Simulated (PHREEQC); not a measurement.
PHREEQC input (ion-association model, phreeqc.dat):

```
SOLUTION 1
  temp 60
  units mol/kgw
  pH 7 charge
  S(6) 0.029
  Na 0.077
  Cl 0.23
  Li 0.23
END
```

Output (species under 1e-12 mol/kgw left out):

```
Initial solution 1.

-----------------------------Solution composition------------------------------

	Elements           Molality       Moles

	Cl                2.300e-01   2.300e-01
	Li                2.300e-01   2.300e-01
	Na                7.700e-02   7.700e-02
	S(6)              2.900e-02   2.900e-02

----------------------------Description of solution----------------------------

                                       pH  =  11.112      Charge balance
                                       pe  =   4.000
    Specific Conductance (µS/cm,  60°C)  = 51247
                        Density (g/cm³)  =   0.99330
                               Volume (L)  =   1.02148
                        Activity of water  =   0.990
                 Ionic strength (mol/kgw)  =   3.216e-01
                       Mass of water (kg)  =   1.000e+00
                 Total alkalinity (eq/kg)  =   1.900e-02
                       Temperature (°C)  =  60.00
                  Electrical balance (eq)  =  -1.351e-09
 Percent error, 100*(Cat-|An|)/(Cat+|An|)  =  -0.00
                               Iterations  =   8
                                  Total H  = 1.110314e+02
                                  Total O  = 5.564122e+01

----------------------------Distribution of species----------------------------

                                               Log       Log       Log    mole V
   Species          Molality    Activity  Molality  Activity     Gamma  cm³/mol

   OH-             1.900e-02   1.238e-02    -1.721    -1.907    -0.186     -2.90
   H+              1.005e-11   7.722e-12   -10.998   -11.112    -0.114      0.00
   H2O             5.551e+01   9.902e-01     1.744    -0.004     0.000     18.32
Cl            2.300e-01
   Cl-             2.300e-01   1.527e-01    -0.638    -0.816    -0.178     18.72
Li            2.300e-01
   Li+             2.250e-01   1.612e-01    -0.648    -0.793    -0.145     -1.53
   LiSO4-          4.965e-03   3.444e-03    -2.304    -2.463    -0.159     (0)
Na            7.700e-02
   Na+             7.474e-02   5.314e-02    -1.126    -1.275    -0.148      0.33
   NaSO4-          2.260e-03   1.589e-03    -2.646    -2.799    -0.153     17.02
S(6)          2.900e-02
   SO4-2           2.178e-02   4.893e-03    -1.662    -2.310    -0.648     18.81
   LiSO4-          4.965e-03   3.444e-03    -2.304    -2.463    -0.159     (0)
   NaSO4-          2.260e-03   1.589e-03    -2.646    -2.799    -0.153     17.02
   HSO4-           1.207e-11   8.649e-12   -10.918   -11.063    -0.145     42.03

------------------------------Saturation indices-------------------------------

  Phase               SI** log IAP   log K(333 K,   1 atm)

  H2(g)           -30.37    -33.51   -3.14  H2
  H2O(g)           -0.71     -0.00    0.71  H2O
  Halite           -3.69     -2.09    1.60  NaCl
  O2(g)           -12.20    -15.26   -3.06  O2

**For a gas, SI = log10(fugacity). Fugacity = pressure * phi / 1 atm.
  For ideal gases, phi = 1.
```

This is a speciation only: nothing precipitates in the calculation. Away from 25 °C the constants follow the database's enthalpies or fits; those with neither stay at their 25 °C values. Rows of some solids may be left out of the saturation table. The pe isn't typed and stays at its default of 4, so the indices of metals, sulfur and redox gases mean little. Solids whose constants lack an enthalpy keep their 25 °C log K in the table.
